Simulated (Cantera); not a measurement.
Input (Python, Cantera):

```python
import numpy as np
import cantera as ct

gas = ct.Solution("gri30.yaml")
gas.TPX = 750, 1000000, {'C2H6': 1, 'O2': 3.76, 'N2': 14.2}
inlet = ct.Reservoir(gas, clone=True)
gas.equilibrate("HP")  # start burning
reactor = ct.IdealGasConstPressureReactor(gas, energy="on", clone=False)
exhaust = ct.Reservoir(gas, clone=True)
tau = [0.13, 0.041, 0.014, 0.0044, 0.0014, 0.00047, 0.00015, 5e-05, 1.6e-05][0]
for a, b in ((inlet, reactor), (reactor, exhaust)):
    ct.MassFlowController(a, b, mdot=lambda t: reactor.mass / tau)
net = ct.ReactorNet([reactor])
show = ['C2H6', 'O2', 'CH2O', 'NO2', 'CH3']

rows = []
print(f"{'tau/s':>10s}{'T/K':>9s}" + "".join(f"{s:>11s}" for s in show))
for tau in [0.13, 0.041, 0.014, 0.0044, 0.0014, 0.00047, 0.00015, 5e-05, 1.6e-05]:
    net.initial_time = 0.0
    net.advance(30 * tau)
    before = gas.X
    net.advance(40 * tau)
    drift = np.max(np.abs(gas.X - before) / (gas.X + 1e-9))
    rows.append([gas.T, *gas[show].X, drift])
    print(f"{tau:10.3e}{gas.T:9.1f}" + "".join(f"{x:11.3e}" for x in gas[show].X))
```

Result:

```
     tau/s      T/K       C2H6         O2       CH2O        NO2        CH3
 1.300e-01   2499.0  1.125e-08  1.466e-02  2.759e-08  4.159e-06  7.551e-08
 4.100e-02   2499.2  3.549e-08  1.486e-02  8.661e-08  3.910e-06  2.366e-07
 1.400e-02   2499.3  1.029e-07  1.531e-02  2.487e-07  3.380e-06  6.738e-07
 4.400e-03   2497.3  3.222e-07  1.619e-02  7.532e-07  2.456e-06  2.006e-06
 1.400e-03   2487.0  9.954e-07  1.750e-02  2.121e-06  1.545e-06  5.496e-06
 4.700e-04   2460.1  2.908e-06  1.937e-02  5.140e-06  9.728e-07  1.281e-05
 1.500e-04   2406.8  8.751e-06  2.240e-02  1.181e-05  6.027e-07  2.807e-05
 5.000e-05   2330.4  2.491e-05  2.660e-02  2.676e-05  3.549e-07  6.178e-05
 1.600e-05   2222.5  7.945e-05  3.341e-02  7.185e-05  1.837e-07  1.653e-04
```

Detailed kinetics in Cantera: GRI-Mech 3.0 (53 species, 325 reactions).
